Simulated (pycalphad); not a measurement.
CALPHAD calculation (pycalphad, COST 507 light-alloy database (1999)), 1 atm. No gas phase is included, though pure Mg would boil below 1650 K. The database dates from 1999; later assessments differ in places, in temperatures and in the compounds included. Diffusion is slow at the low end, where real alloys seldom reach equilibrium.

Task: How does the equilibrium phase assembly of Mg-0.6Cu-3.55Si (at.%) change on cooling from 1650 K to 350 K?

Result: 
```tsv
T (K)	phases above	phases below
1010.0	LIQUID	LIQUID + MG2SI
907.0	LIQUID + MG2SI	HCP_A3 + LIQUID + MG2SI
751.5	HCP_A3 + LIQUID + MG2SI	CUMG2 + HCP_A3 + MG2SI
```
Changes were sought between steps of 25 K, so a narrower field can be missed.

Database names, with the compositions (at.%) that they take in these runs: MG2SI: Mg 67 Si 33; CUMG2: Mg 67 Cu 33. HCP_A3 is hcp.
